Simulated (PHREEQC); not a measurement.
PHREEQC input (ion-association model, wateq4f.dat):

```
SOLUTION 1
  temp 90
  units mol/kgw
  pH 7 charge
  Cl 0.0168
  Ca 0.0084
  S(6) 0.024
  Na 0.048
END
```

Output:

```
Initial solution 1.

-----------------------------Solution composition------------------------------

	Elements           Molality       Moles

	Ca                8.400e-03   8.400e-03
	Cl                1.680e-02   1.680e-02
	Na                4.800e-02   4.800e-02
	S(6)              2.400e-02   2.400e-02

----------------------------Description of solution----------------------------

                                       pH  =   6.537      Charge balance
                                       pe  =   4.000
                        Activity of water  =   0.998
                 Ionic strength (mol/kgw)  =   7.832e-02
                       Mass of water (kg)  =   1.000e+00
                 Total alkalinity (eq/kg)  =   2.434e-16
                       Temperature (°C)  =  90.00
                  Electrical balance (eq)  =   1.260e-11
 Percent error, 100*(Cat-|An|)/(Cat+|An|)  =   0.00
                               Iterations  =   5
                                  Total H  = 1.110124e+02
                                  Total O  = 5.560222e+01

----------------------------Distribution of species----------------------------

                                               Log       Log       Log    mole V
   Species          Molality    Activity  Molality  Activity     Gamma  cm³/mol

   OH-             1.694e-06   1.277e-06    -5.771    -5.894    -0.123     (0)
   H+              3.557e-07   2.903e-07    -6.449    -6.537    -0.088      0.00
   H2O             5.551e+01   9.984e-01     1.744    -0.001     0.000     18.66
Ca            8.400e-03
   Ca+2            4.720e-03   1.750e-03    -2.326    -2.757    -0.431     (0)
   CaSO4           3.680e-03   3.747e-03    -2.434    -2.426     0.008     (0)
   CaHSO4+         2.758e-08   2.120e-08    -7.559    -7.674    -0.114     (0)
   CaOH+           1.270e-09   9.989e-10    -8.896    -9.000    -0.104     (0)
Cl            1.680e-02
   Cl-             1.680e-02   1.270e-02    -1.775    -1.896    -0.122     (0)
H(0)          6.891e-25
   H2              3.445e-25   3.508e-25   -24.463   -24.455     0.008     (0)
Na            4.800e-02
   Na+             4.592e-02   3.542e-02    -1.338    -1.451    -0.113     (0)
   NaSO4-          2.082e-03   1.623e-03    -2.682    -2.790    -0.108     (0)
O(0)          1.107e-26
   O2              5.535e-27   5.635e-27   -26.257   -26.249     0.008     (0)
S(6)          2.400e-02
   SO4-2           1.824e-02   6.517e-03    -1.739    -2.186    -0.447     (0)
   CaSO4           3.680e-03   3.747e-03    -2.434    -2.426     0.008     (0)
   NaSO4-          2.082e-03   1.623e-03    -2.682    -2.790    -0.108     (0)
   HSO4-           1.312e-06   1.007e-06    -5.882    -5.997    -0.115     (0)
   CaHSO4+         2.758e-08   2.120e-08    -7.559    -7.674    -0.114     (0)

------------------------------Saturation indices-------------------------------

  Phase               SI** log IAP   log K(363 K,   1 atm)

  Gypsum           -0.15     -4.94   -4.79  CaSO4:2H2O
  H2(g)           -21.07    -24.45   -3.38  H2
  H2O(g)           -0.13     -0.00    0.13  H2O
  Halite           -5.05     -3.35    1.70  NaCl
  Mirabilite       -6.47     -5.09    1.38  Na2SO4:10H2O
  O2(g)           -23.14    -26.25   -3.11  O2
  Portlandite      -8.42     10.32   18.73  Ca(OH)2
  Thenardite       -4.83     -5.09   -0.25  Na2SO4

**For a gas, SI = log10(fugacity). Fugacity = pressure * phi / 1 atm.
  For ideal gases, phi = 1.
```

This is a speciation only: nothing precipitates in the calculation. Species that the database lacks are ignored. Away from 25 °C the constants follow the database's enthalpies or fits; those with neither stay at their 25 °C values. Rows of some solids may be left out of the saturation table. The pe isn't typed and stays at its default of 4, so the indices of metals, sulfur and redox gases mean little. Solids whose constants lack an enthalpy keep their 25 °C log K in the table.
